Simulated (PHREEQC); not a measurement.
Polishing slurry liquid

Dissolve 86 mmol/kgw HNO3 and 0.00042 mmol/kgw H4SiO4 at 47 °C. Closed to the air; pH follows from the charge balance.

All values are PHREEQC results (ion-association model, wateq4f.dat), not measurements.

### Question
Give the saturation index SI = log(IAP/K) of SiO2(a) (SiO2), Chalcedony (SiO2), Quartz (SiO2), before anything precipitates. Which could form?

### Answer
SiO2(a) -3.82; Chalcedony -3.05; Quartz -2.69. All of them are undersaturated. (pH 1.15.)

Away from 25 °C the constants follow the database's enthalpies or fits; those with neither stay at their 25 °C values.

A positive SI says that a solid can form, not how fast.
